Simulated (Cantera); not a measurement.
**Reactions in the system H-Ni-S**

Source: NASA polynomial tables (part measured, part estimated), evaluated in Cantera. Values are per mole of reaction as written; species without (g) are pure solids or liquids, kept so even where they would boil at 1 bar.

Ni3S2 + 4 H2S(g) ⇌ 8 H(g) + 3 NiS2

| T (K) | ΔH° (kJ) | ΔS° (J/K) | ΔG° (kJ) | log10 K |
|---|---|---|---|---|
| 2023 | 1875.5 | 393.5 | 1079.5 | -27.87 |
| 2173 | 1879.5 | 395.4 | 1020.3 | -24.53 |
| 2323 | 1883.1 | 397.0 | 960.9 | -21.61 |
| 2473 | 1886.5 | 398.4 | 901.2 | -19.04 |
| 2623 | 1889.5 | 399.6 | 841.4 | -16.76 |
| 2773 | 1892.3 | 400.6 | 781.4 | -14.72 |

Ni3S2 ⇌ S2(g) + 3 Ni

```csv
T (K),ΔH° (kJ),ΔS° (J/K),ΔG° (kJ),log10 K
2023,260.5,76.4,106.1,-2.74
2173,255.3,73.9,94.8,-2.28
2323,250.2,71.6,83.9,-1.89
2473,245.0,69.4,73.3,-1.55
2623,239.9,67.4,63.1,-1.26
2773,234.9,65.5,53.1,-1.00
```
